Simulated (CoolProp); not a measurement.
A simple Rankine cycle with acetone: condensing at 289.15 K, boiler at 2.24 MPa, turbine inlet 475.5 K, turbine efficiency 0.6, pump efficiency 0.6, no recuperator. Each further row changes one setting.

The numbers come from the reference Helmholtz-energy equation of state, Lemmon 2006 in CoolProp. It is a short technical equation, of lower accuracy than the large ones.

```
case                             thermal efficiency (%)  net work (kJ/kg)  heat in (kJ/kg)  turbine exit temperature (K)  volume ratio over the turbine
-------------------------------  ----------------------  ----------------  ---------------  ----------------------------  -----------------------------
as stated                                          17.1               129              751                         346.2                            112
turbine inlet 495.5 K                              17.5               141              801                    (withheld)                     (withheld)
condensing temperature 281.15 K                    17.9        (withheld)              768                    (withheld)                     (withheld)
boiler pressure 1.57 MPa                           16.6               130       (withheld)                         365.9                           72.1
turbine efficiency 0.5                             14.2               106              751                         361.3                            117
```

Question: Fill in the missing entries.

Answer: 
- turbine inlet 495.5 K, turbine exit temperature (K): 372.1
- turbine inlet 495.5 K, volume ratio over the turbine: 107
- condensing temperature 281.15 K, net work (kJ/kg): 138
- condensing temperature 281.15 K, turbine exit temperature (K): 339.5
- condensing temperature 281.15 K, volume ratio over the turbine: 161
- boiler pressure 1.57 MPa, heat in (kJ/kg): 781
